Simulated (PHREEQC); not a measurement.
PHREEQC input (ion-association model, wateq4f.dat):

```
SOLUTION 1
  temp 25
  units mol/kgw
  pH 7 charge
  S(6) 0.7818
  Ca 0.0018
  Na 1.56
  Si 5.6e-05
END
```

Output (species under 1e-10 mol/kgw left out):

```
Initial solution 1.

-----------------------------Solution composition------------------------------

	Elements           Molality       Moles

	Ca                1.800e-03   1.800e-03
	Na                1.560e+00   1.560e+00
	S(6)              7.818e-01   7.818e-01
	Si                5.600e-05   5.600e-05

----------------------------Description of solution----------------------------

                                       pH  =   7.203      Charge balance
                                       pe  =   4.000
                        Activity of water  =   0.966
                 Ionic strength (mol/kgw)  =   1.607e+00
                       Mass of water (kg)  =   1.000e+00
                 Total alkalinity (eq/kg)  =   1.287e-16
                       Temperature (°C)  =  25.00
                  Electrical balance (eq)  =   1.708e-12
 Percent error, 100*(Cat-|An|)/(Cat+|An|)  =   0.00
                               Iterations  =   7
                                  Total H  = 1.110127e+02
                                  Total O  = 5.863364e+01

----------------------------Distribution of species----------------------------

                                               Log       Log       Log    mole V
   Species          Molality    Activity  Molality  Activity     Gamma  cm³/mol

   OH-             2.827e-07   1.542e-07    -6.549    -6.812    -0.263     (0)
   H+              8.583e-08   6.273e-08    -7.066    -7.203    -0.136      0.00
   H2O             5.551e+01   9.664e-01     1.744    -0.015     0.000     18.07
Ca            1.800e-03
   CaSO4           1.178e-03   1.706e-03    -2.929    -2.768     0.161     (0)
   Ca+2            6.217e-04   1.658e-04    -3.206    -3.780    -0.574     (0)
   CaHSO4+         6.862e-10   6.269e-10    -9.164    -9.203    -0.039     (0)
   CaOH+           6.488e-10   4.239e-10    -9.188    -9.373    -0.185     (0)
Na            1.560e+00
   Na+             1.192e+00   9.001e-01     0.076    -0.046    -0.122     (0)
   NaSO4-          3.679e-01   2.326e-01    -0.434    -0.633    -0.199     (0)
S(6)          7.818e-01
   SO4-2           4.128e-01   5.157e-02    -0.384    -1.288    -0.903     (0)
   NaSO4-          3.679e-01   2.326e-01    -0.434    -0.633    -0.199     (0)
   CaSO4           1.178e-03   1.706e-03    -2.929    -2.768     0.161     (0)
   HSO4-           5.279e-07   3.145e-07    -6.277    -6.502    -0.225     (0)
   CaHSO4+         6.862e-10   6.269e-10    -9.164    -9.203    -0.039     (0)
Si            5.600e-05
   H4SiO4          5.567e-05   8.059e-05    -4.254    -4.094     0.161     (0)
   H3SiO4-         3.311e-07   1.894e-07    -6.480    -6.723    -0.243     (0)

------------------------------Saturation indices-------------------------------

  Phase               SI** log IAP   log K(298 K,   1 atm)

  Chalcedony       -0.51     -4.06   -3.55  SiO2
  Cristobalite     -0.48     -4.06   -3.59  SiO2
  Gypsum           -0.52     -5.10   -4.58  CaSO4:2H2O
  H2(g)           -22.41    -25.56   -3.15  H2
  H2O(g)           -1.52     -0.01    1.51  H2O
  Mirabilite       -0.41     -1.53   -1.11  Na2SO4:10H2O
  O2(g)           -38.41    -41.30   -2.89  O2
  Portlandite     -12.21     10.59   22.80  Ca(OH)2
  Quartz           -0.08     -4.06   -3.98  SiO2
  Silicagel        -1.05     -4.06   -3.02  SiO2
  SiO2(a)          -1.35     -4.06   -2.71  SiO2
  Thenardite       -1.20     -1.38   -0.18  Na2SO4

**For a gas, SI = log10(fugacity). Fugacity = pressure * phi / 1 atm.
  For ideal gases, phi = 1.
```

This is a speciation only: nothing precipitates in the calculation. Caution: at this ionic strength the ion-association model is outside its range; a Pitzer model would be the better tool where its parameters exist. Species that the database lacks are ignored. Rows of some solids may be left out of the saturation table. The pe isn't typed and stays at its default of 4, so the indices of metals, sulfur and redox gases mean little.
